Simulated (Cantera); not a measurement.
A freely propagating, adiabatic, planar premixed flame of C2H6 : O2 : N2 = 1 : 2.5 : 9.4 (molar parts), unburnt at 475 K and 0.220 bar; mixture-averaged transport, grid criteria slope 0.08 and curve 0.16, no radiation.

Detailed kinetics in Cantera: GRI-Mech 3.0 (53 species, 325 reactions). Burning velocities carry a grid error of a few per cent, more on coarse grids.

What does this change do: 0.6 parts H2O added?


```csv
quantity,before,after
laminar burning velocity,82.6 cm/s,74.1 cm/s
thermal thickness,1.48 mm,1.63 mm
peak x(CH2CO),0.00108,0.000999
peak x(H2O2),4.63e-5,4.97e-5
peak x(CH2O),0.00239,0.00219
peak x(CH4),0.00542,0.00537
```
